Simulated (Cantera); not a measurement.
Charge: 1 mol Si, 4.8 mol Br₂, 1.3 mol N₂, at 0.675 Torr.

These are equilibrium values from Cantera (NASA tables, ideal gas, pure condensed phases), not measurements of a reactor. Candidate condensed phases: Br₂, Si, Si₃N₄; 13 gas species. The tables' values for SiBr₃ are old estimates; treat these amounts as uncertain. Equilibrium is a limit: real reactors are often held back by kinetics, nucleation or transport. All values below are at 1448 K.

Base state: Br 0.713, N₂ 0.157, SiBr₄ 0.0883, SiBr₂ 0.0229, SiBr₃ 0.00944, Br₂ 0.00908 (mole fractions); condensed: gas only.

Question: What changes in the equilibrium state with this change: N₂ from 1.3 to 91 mol?

Answer: 
```tsv
species	before	after
N₂	0.157	0.915
Br	0.713	0.0750
SiBr₂	0.0229	0.00926
SiBr₄	0.0883	0.000394
Br₂	0.00908	0.000100
SiBr₃	0.00944	0.000401
```
